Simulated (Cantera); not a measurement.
A closed system holds: 1 mol CCl4, 0.019 mol CH4, equilibrated at 1.00 bar.

Method: chemical equilibrium by Gibbs-energy minimisation in Cantera with the NASA 1993 tables (ideal gas, pure condensed phases). Candidate condensed phases: C, C6H6, C7H8, C8H18; 91 gas species. The tables' values for CCl are old estimates; treat these amounts as uncertain. The numbers say what is thermodynamically allowed, not how fast it happens. All values below are at 2673 K.

Base state: Cl 0.945, Cl2 0.0344, HCl 0.0196, C2Cl2 0.000546, CCl2 7.96e-5, H 3.80e-5, CCl 1.11e-5 (mole fractions); condensed: C(graphite).

**Question.** What changes in the equilibrium state with this change: CH4 from 0.019 to 0.55 mol?

**Answer.** 
```json
[
 {"species": "HCl", "before": "0.0196", "after": "0.545"},
 {"species": "Cl", "before": "0.945", "after": "0.442"},
 {"species": "Cl2", "before": "0.0344", "after": "0.00753"},
 {"species": "H2", "before": "5.49e-7", "after": "0.00194"},
 {"species": "C2H2 (acetylene)", "before": "1.17e-8", "after": "4.14e-5"},
 {"species": "H", "before": "3.80e-5", "after": "0.00226"},
 {"species": "C(graphite), mol", "before": "1.01", "after": "1.55"}
]
```

**Question.** What changes in the equilibrium state with this change: CH4 from 0.019 to 0.066 mol?

**Answer.** 
```tsv
species	before	after
Cl	0.945	0.900
HCl	0.0196	0.0679
Cl2	0.0344	0.0312
H	3.80e-5	0.000138
C2HCl	6.25e-6	2.16e-5
C2Cl2	0.000546	0.000495
C(graphite), mol	1.01	1.06
```

**Question.** What changes in the equilibrium state with this change: CH4 from 0.019 to 0.038 mol?

**Answer.** 
```
species             before     after
----------------  --------  --------
Cl                   0.945     0.927
HCl                 0.0196    0.0392
Cl2                 0.0344    0.0330
H                  3.80e-5   7.74e-5
C2HCl              6.25e-6   1.25e-5
C2Cl2             0.000546  0.000525
CCl2               7.96e-5   7.65e-5
C(graphite), mol      1.01      1.03
```
